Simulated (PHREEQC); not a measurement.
A solution holds 0.7 mmol/kgw NaAsO2 and 2.3 mmol/kgw NaOH, at 25 °C. Closed to the air; pH follows from the charge balance.

Computed with PHREEQC (ion-association model, wateq4f.dat).

```json
[
 {"quantity": "pH", "before": "11.34", "after": "11.34"},
 {"quantity": "ionic strength (mol/kgw)", "before": "0.00300", "after": "0.00230"}
]
```

Name the change that produced these shifts.
A) NaOH left out
B) NaOH from 0.0023 to 0.0115 mol/kgw
C) diluted 5-fold with water
D) NaAsO2 left out
E) 0.00042 mol/kgw Na2SO4 added

D, NaAsO2 left out

This is a speciation only: nothing precipitates in the calculation.
